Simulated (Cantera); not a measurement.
Predominance diagram of B at 1200 K against the partial pressures of O2 and N2 (log10, bar). Cantera with NASA thermochemical tables; ideal gases at 1 bar, condensed phases pure. Candidates: B(s), BN(s), B2O3(l). Only these pure phases compete in this equilibrium. 

**Question.** Which phase is stable at these pairs, and which metal-bearing vapour leads over it? (-24.5, -8.1); (-6.7, -7); (0, -13.9); (-13.4, -15); (-22.3, -1.3); (0, -8.1); (-6.7, -13.9)

**Answer.** 
```
log p(O2)  log p(N2)    phase  chief vapour  log p (bar)
---------  ---------  -------  ------------  -----------
-24.5           -8.1  B2O3(l)          B2O3         -8.0
-6.7              -7  B2O3(l)          B2O3         -8.0
0              -13.9  B2O3(l)           BO2         -7.8
-13.4            -15  B2O3(l)          B2O3         -8.0
-22.3           -1.3    BN(s)          B2O3        -10.3
0               -8.1  B2O3(l)           BO2         -7.8
-6.7           -13.9  B2O3(l)          B2O3         -8.0
```
